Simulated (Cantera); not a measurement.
Input (Python, Cantera):

```python
import numpy as np
import cantera as ct

gas = ct.Solution("gri30.yaml")
gas.TPX = 1823, 310000, {'C2H4': 1, 'O2': 3.45, 'N2': 13}
reactor = ct.IdealGasConstPressureReactor(gas, energy="on", clone=False)
net = ct.ReactorNet([reactor])
net.rtol, net.atol = 1e-08, 1e-16
show = ['C2H4', 'O2', 'C2H6', 'O', 'C2H', 'HCN', 'N2O']
times = np.geomspace(2e-06, 6, 12)

steps = ct.SolutionArray(gas, extra=["t"])
rows = []
print(f"{'t/s':>10s}{'T/K':>9s}{'P/Pa':>11s}" + "".join(f"{s:>11s}" for s in show))
for t in times:
    while net.time < t:
        t_next = net.step()
        steps.append(gas.state, t=t_next)
    rows.append([np.interp(t, steps.t, y) for y in (steps.T, steps.P, *steps(*show).X.T)])
    print(f"{t:10.3e}{rows[-1][0]:9.1f}{rows[-1][1]:11.4g}" + "".join(f"{x:11.3e}" for x in rows[-1][2:]))
rate = np.gradient(steps.T, steps.t)
print("integrator steps:", len(steps.t))
if steps.T.max() > steps.T[0] + 200:
    print(f"time of steepest temperature rise: {steps.t[rate.argmax()]:.4e} s")
gas.TPX = 1823, 310000, {'C2H4': 1, 'O2': 3.45, 'N2': 13}
gas.equilibrate("HP")
print(f"equilibrium (HP): T = {gas.T:.1f} K  " + "  ".join(f"{s} {gas[s].X[0]:.3e}" for s in show))
```

Result:

```
       t/s      T/K       P/Pa       C2H4         O2       C2H6          O        C2H        HCN        N2O
 2.000e-06   1822.7    3.1e+05  5.647e-02  1.970e-01  1.286e-07  4.337e-05  1.546e-08  8.043e-12  1.381e-09
 7.760e-06   2665.1    3.1e+05  1.349e-20  5.013e-02  1.641e-26  2.367e-02  1.269e-16  3.319e-10  5.670e-07
 3.011e-05   2902.4    3.1e+05  5.619e-23  4.516e-02  3.012e-29  1.571e-02  1.432e-18  6.352e-10  1.078e-06
 1.168e-04   2979.6    3.1e+05  7.726e-23  4.126e-02  4.603e-29  1.232e-02  2.257e-18  1.849e-09  1.500e-06
 4.533e-04   2969.9    3.1e+05  8.386e-23  3.754e-02  5.254e-29  1.130e-02  2.204e-18  3.058e-09  1.666e-06
 1.759e-03   2968.1    3.1e+05  8.510e-23  3.690e-02  5.380e-29  1.113e-02  2.194e-18  3.269e-09  1.707e-06
 6.823e-03   2968.1    3.1e+05  8.510e-23  3.690e-02  5.380e-29  1.113e-02  2.194e-18  3.269e-09  1.707e-06
 2.647e-02   2968.1    3.1e+05  8.510e-23  3.690e-02  5.380e-29  1.113e-02  2.194e-18  3.269e-09  1.707e-06
 1.027e-01   2968.1    3.1e+05  8.510e-23  3.690e-02  5.380e-29  1.113e-02  2.194e-18  3.269e-09  1.707e-06
 3.986e-01   2968.1    3.1e+05  8.510e-23  3.690e-02  5.380e-29  1.113e-02  2.194e-18  3.269e-09  1.707e-06
 1.546e+00   2968.1    3.1e+05  8.510e-23  3.690e-02  5.380e-29  1.113e-02  2.194e-18  3.269e-09  1.707e-06
 6.000e+00   2968.1    3.1e+05  8.510e-23  3.690e-02  5.380e-29  1.113e-02  2.194e-18  3.269e-09  1.707e-06
integrator steps: 1521
time of steepest temperature rise: 4.3062e-06 s
equilibrium (HP): T = 2968.1 K  C2H4 9.580e-23  O2 3.690e-02  C2H6 1.008e-28  O 1.113e-02  C2H 2.289e-18  HCN 3.269e-09  N2O 1.707e-06
```

Cantera simulation using GRI-Mech 3.0 (53 species, 325 reactions); the numbers are that mechanism's predictions, not measurements. GRI-Mech 3.0 was tuned for natural gas; its chemistry of ethylene as a main component is partial and can be far from experiment.
